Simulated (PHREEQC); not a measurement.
Model water analysis in mg/kgw, 20 °C, pH 1.93, pe 9.9: Na 14.1; K 56.1; Ca 11.1; Mg 31.7; Cl 9.8; S(6) as SO4 1440; Mn(2) 1.3; Fe(3) 38.2; Zn 0.324.

Na is adjusted to close the charge balance.
Valence states are taken as typed.

Equilibrium calculation in PHREEQC: ion-association model, phreeqc.dat.

**Question.** Give the saturation index SI = log(IAP/K) of Goethite (FeOOH), Hematite (Fe2O3), Gypsum (CaSO4:2H2O), Fe(OH)3(a) (Fe(OH)3), Jarosite-K (KFe3(SO4)2(OH)6), before anything precipitates. Which could form?

**Answer.** Goethite +1.65; Hematite +5.29; Gypsum -1.77; Fe(OH)3(a) -4.06; Jarosite-K -2.12. Supersaturated: Goethite, Hematite. (pH 1.93.)
